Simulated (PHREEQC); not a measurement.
PHREEQC input (ion-association model, phreeqc.dat):

```
SOLUTION 1
  temp 25
  pressure 10
  units mol/kgw
  pH 7 charge
  S(6) 0.0541902
  Zn 0.000176
  Mg 1.42e-05
END
```

Output (species under 1e-08 mol/kgw left out):

```
Initial solution 1.

-----------------------------Solution composition------------------------------

	Elements           Molality       Moles

	Mg                1.420e-05   1.420e-05
	S(6)              5.419e-02   5.419e-02
	Zn                1.760e-04   1.760e-04

----------------------------Description of solution----------------------------

                                       pH  =   1.245      Charge balance
                                       pe  =   4.000
    Specific Conductance (µS/cm,  25°C)  = 23513
                        Density (g/cm³)  =   1.00094
                               Volume (L)  =   1.00439
                        Activity of water  =   0.998
                 Ionic strength (mol/kgw)  =   8.317e-02
                       Mass of water (kg)  =   1.000e+00
                 Total alkalinity (eq/kg)  =  -1.080e-01
                       Temperature (°C)  =  25.00
                           Pressure (atm)  = 10.00
                  Electrical balance (eq)  =  -2.399e-14
 Percent error, 100*(Cat-|An|)/(Cat+|An|)  =  -0.00
                               Iterations  =   9
                                  Total H  = 1.111204e+02
                                  Total O  = 5.572298e+01

----------------------------Distribution of species----------------------------

                                               Log       Log       Log    mole V
   Species          Molality    Activity  Molality  Activity     Gamma  cm³/mol

   H+              6.835e-02   5.693e-02    -1.165    -1.245    -0.079      0.00
   H2O             5.551e+01   9.979e-01     1.744    -0.001     0.000     18.06
Mg            1.420e-05
   Mg+2            9.107e-06   3.885e-06    -5.041    -5.411    -0.370    -21.11
   MgSO4           5.093e-06   5.191e-06    -5.293    -5.285     0.008      5.86
S(6)          5.419e-02
   HSO4-           3.965e-02   3.140e-02    -1.402    -1.503    -0.101     40.49
   SO4-2           1.446e-02   5.725e-03    -1.840    -2.242    -0.402     15.44
   ZnSO4           5.773e-05   5.885e-05    -4.239    -4.230     0.008     21.71
   Zn(SO4)2-2      7.094e-06   2.788e-06    -5.149    -5.555    -0.406    -11.56
   MgSO4           5.093e-06   5.191e-06    -5.293    -5.285     0.008      5.86
Zn            1.760e-04
   Zn+2            1.112e-04   4.435e-05    -3.954    -4.353    -0.399    -24.65
   ZnSO4           5.773e-05   5.885e-05    -4.239    -4.230     0.008     21.71
   Zn(SO4)2-2      7.094e-06   2.788e-06    -5.149    -5.555    -0.406    -11.56

------------------------------Saturation indices-------------------------------

  Phase               SI** log IAP   log K(298 K,  10 atm)

  H2(g)           -10.54    -13.64   -3.11  H2
  H2O(g)           -1.50     -0.00    1.50  H2O
  O2(g)           -62.21    -65.10   -2.90  O2
  Zn(OH)2(e)      -13.36     -1.87   11.50  Zn(OH)2

**For a gas, SI = log10(fugacity). Fugacity = pressure * phi / 1 atm.
  For ideal gases, phi = 1.
```

No solid was allowed to form. Rows of some solids may be left out of the saturation table. The pe isn't typed and stays at its default of 4, so the indices of metals, sulfur and redox gases mean little.
